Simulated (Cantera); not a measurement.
Charge: 1 mol HMDSO, a varied amount of CO₂, equilibrated at 6800 Pa.

Cantera equilibrium calculation (NASA polynomials, part measured and part estimated; ideal gas, pure solids and liquids). Candidate condensed phases: C, C₆H₆, C₇H₈, C₈H₁₈, H₂O, Si, SiC, SiO₂; 123 gas species. The feed counts by its element totals alone. Mutual solubility and eutectic melting of coexisting phases are not modelled. The tables hold silica as quartz up to 1696 K and as liquid above; real silica turns to tridymite and cristobalite and melts near 1996 K. Rates play no part.

Stable condensed phases, one row left out:

```
T in K \ n(CO₂) in mol
         1.8 2.1 2.5   3 3.6 4.3 5.2 6.2 7.4 8.9  11  13
   1748    A   A   A   A   B   B   B   B   C   C   C   C
   1648    A   A   A   A   B   D   D   D   D   C   C   C
   1548    A   A   A   A   D   D   D   D   D   D   C   C
   1348    E   E   E   E   E   E   E   E   E   E   C   C
   1248    E   E   E   E   E   E   E   E   E   E   C   C
   1148    E   E   E   E   E   E   E   E   E   E   C   C
   1048    E   E   E   E   E   E   E   E   E   E   C   C
    948    E   E   E   E   E   E   E   E   E   E   C   C
    848    E   E   E   E   E   E   E   E   E   E   E   E
    748    E   E   E   E   E   E   E   E   E   E   E   E
    648    E   E   E   E   E   E   E   E   E   E   E   E
```

A: C + SiC; B: SiC; C: SiO₂; D: SiC + SiO₂; E: C + SiO₂.

### Question
Give the row for 1448 K.

### Answer
1.8: C + SiC + SiO₂; 2.1: C + SiC + SiO₂; 2.5: C + SiO₂; 3: C + SiO₂; 3.6: C + SiO₂; 4.3: C + SiO₂; 5.2: C + SiO₂; 6.2: C + SiO₂; 7.4: C + SiO₂; 8.9: C + SiO₂; 11: SiO₂; 13: SiO₂.
